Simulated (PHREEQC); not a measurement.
Part of a PHREEQC output (ion-association model, phreeqc.dat) (species under 1e-09 mol/kgw left out):

```
Initial solution 1.

-----------------------------Solution composition------------------------------

	Elements           Molality       Moles

	S(-2)             8.600e-04   8.600e-04

----------------------------Description of solution----------------------------

                                       pH  =   5.006      Charge balance
                                       pe  =   4.000
    Specific Conductance (µS/cm,  25°C)  = 4
                        Density (g/cm³)  =   0.99704
                               Volume (L)  =   1.00300
                        Activity of water  =   1.000
                 Ionic strength (mol/kgw)  =   9.897e-06
                       Mass of water (kg)  =   1.000e+00
                 Total alkalinity (eq/kg)  =  -2.849e-17
                       Temperature (°C)  =  25.00
                  Electrical balance (eq)  =   2.849e-17
 Percent error, 100*(Cat-|An|)/(Cat+|An|)  =   0.00
                               Iterations  =   7
                                  Total H  = 1.110142e+02
                                  Total O  = 5.550622e+01

----------------------------Distribution of species----------------------------

                                               Log       Log       Log    mole V
   Species          Molality    Activity  Molality  Activity     Gamma  cm³/mol

   H+              9.897e-06   9.861e-06    -5.004    -5.006    -0.002      0.00
   OH-             1.030e-09   1.026e-09    -8.987    -8.989    -0.002     -4.14
   H2O             5.551e+01   1.000e+00     1.744    -0.000     0.000     18.07
S(-2)         8.600e-04
   H2S             8.501e-04   8.501e-04    -3.071    -3.071     0.000     37.16
   HS-             9.896e-06   9.860e-06    -5.005    -5.006    -0.002     20.58

------------------------------Saturation indices-------------------------------

  Phase               SI** log IAP   log K(298 K,   1 atm)

  H2(g)           -18.06    -21.16   -3.10  H2
  H2O(g)           -1.50     -0.00    1.50  H2O
  H2S(g)           -2.02    -10.01   -7.99  H2S
  O2(g)           -47.16    -50.06   -2.89  O2
  Sulfur           10.06     14.94    4.88  S

**For a gas, SI = log10(fugacity). Fugacity = pressure * phi / 1 atm.
  For ideal gases, phi = 1.
```

**Question.** What share of the S does its main species hold, and what mean charge does dissolved S carry?

**Answer.** H2S holds 99 % of the S; over all its species the charge per S is -0.01.

Precipitation was switched off in this run. Rows of some solids may be left out of the saturation table. The pe isn't typed and stays at its default of 4, so the indices of metals, sulfur and redox gases mean little.
